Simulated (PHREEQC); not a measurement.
A made-up water analysis in mmol/kgw, 25 °C, pH 7.14, pe 0.7: Na 0.783; K 0.127; Ca 0.783; Mg 0.00667; Cl 1.06; S(6) 0.299; Alkalinity (meq/kgw) 0.838; Sr 0.000478; Ba 0.00201; B 0.00195; Li 0.0311; Br 0.00312.

Valence states are taken as typed.

All values are PHREEQC results (ion-association model, phreeqc.dat), not measurements.

Precipitation was switched off in this run.

### Question
What specific conductance does the model give?

### Answer
specific conductance 284 µS/cm.

### Question
In which forms is Sr present?

### Answer
Sr+2 96 %, SrSO4 3.1 %, SrHCO3+ 0.9 % of the Sr.

The solution is supersaturated, for example in Barite, so a real one may precipitate; this is no full list. Species that the database lacks are ignored.
